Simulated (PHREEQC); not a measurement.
PHREEQC input (ion-association model, phreeqc.dat):

```
SOLUTION 1
  temp 9.5
  units mmol/kgw
  pH 7 charge
  P 1.45
  N(5) 0.44
END
```

Output:

```
Initial solution 1.

-----------------------------Solution composition------------------------------

	Elements           Molality       Moles

	N(5)              4.400e-04   4.400e-04
	P                 1.450e-03   1.450e-03

----------------------------Description of solution----------------------------

                                       pH  =   2.797      Charge balance
                                       pe  =   4.000
    Specific Conductance (µS/cm,  10°C)  = 424
                        Density (g/cm³)  =   0.99985
                               Volume (L)  =   1.00032
                        Activity of water  =   1.000
                 Ionic strength (mol/kgw)  =   1.664e-03
                       Mass of water (kg)  =   1.000e+00
                 Total alkalinity (eq/kg)  =  -1.890e-03
                       Temperature (°C)  =   9.50
                  Electrical balance (eq)  =  -2.108e-16
 Percent error, 100*(Cat-|An|)/(Cat+|An|)  =  -0.00
                               Iterations  =   8
                                  Total H  = 1.110172e+02
                                  Total O  = 5.551334e+01

----------------------------Distribution of species----------------------------

                                               Log       Log       Log    mole V
   Species          Molality    Activity  Molality  Activity     Gamma  cm³/mol

   H+              1.664e-03   1.596e-03    -2.779    -2.797    -0.018      0.00
   OH-             1.844e-12   1.763e-12   -11.734   -11.754    -0.019     -5.05
   H2O             5.551e+01   9.999e-01     1.744    -0.000     0.000     18.02
H(0)          4.241e-17
   H2              2.120e-17   2.121e-17   -16.674   -16.673     0.000     28.63
N(5)          4.400e-04
   NO3-            4.400e-04   4.207e-04    -3.357    -3.376    -0.020     27.58
O(0)          0.000e+00
   O2              0.000e+00   0.000e+00   -64.310   -64.310     0.000     28.89
P             1.450e-03
   H2PO4-          1.224e-03   1.171e-03    -2.912    -2.931    -0.019     33.54
   H3PO4           2.264e-04   2.265e-04    -3.645    -3.645     0.000     46.33
   HPO4-2          4.955e-08   4.159e-08    -7.305    -7.381    -0.076      7.04
   PO4-3           1.263e-17   8.475e-18   -16.898   -17.072    -0.173    -21.97

------------------------------Saturation indices-------------------------------

  Phase               SI** log IAP   log K(282 K,   1 atm)

  H2(g)           -13.62    -16.67   -3.05  H2
  H2O(g)           -1.92     -0.00    1.92  H2O
  O2(g)           -61.55    -64.31   -2.76  O2

**For a gas, SI = log10(fugacity). Fugacity = pressure * phi / 1 atm.
  For ideal gases, phi = 1.
```

No solid was allowed to form. Species that the database lacks are ignored. Constants without temperature data keep their 25 °C values here. Rows of some solids may be left out of the saturation table. The pe isn't typed and stays at its default of 4, so the indices of metals, sulfur and redox gases mean little. Solids whose constants lack an enthalpy keep their 25 °C log K in the table.
